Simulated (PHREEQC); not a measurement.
KOH is added in steps, without added water, to 1 kg of water holding 0.87 mol/kgw LiBr, 0.075 mol/kgw KCl and 0.065 mol/kgw MgCl2, at 25 °C. CO2 from the air is kept out. No solid was allowed to form.

Base run: PHREEQC, Pitzer model, pitzer.dat. Each further column changes one thing. The table gives pH.

```tsv
KOH added (mol)	base	diluted 5-fold with water	solids may form
0	6.50	6.84	6.50
0.003	10.55	11.09	9.36
0.006	10.86	11.40	9.36
0.009	11.04	11.59	9.37
0.012	11.18	11.72	9.37
0.015	11.28	11.83	9.38
0.018	11.37	11.92	9.38
0.021	11.45	11.99	9.39
0.024	11.52	12.06	9.40
```

In at least one series the solution becomes supersaturated in solids that the run did not let form, among them Brucite. In brines, pH and single-ion activities rest on the MacInnes convention. Solids allowed in the column 'solids may form': Bischofite, Brucite, Carnallite, Sylvite, MgCl2_4H2O.
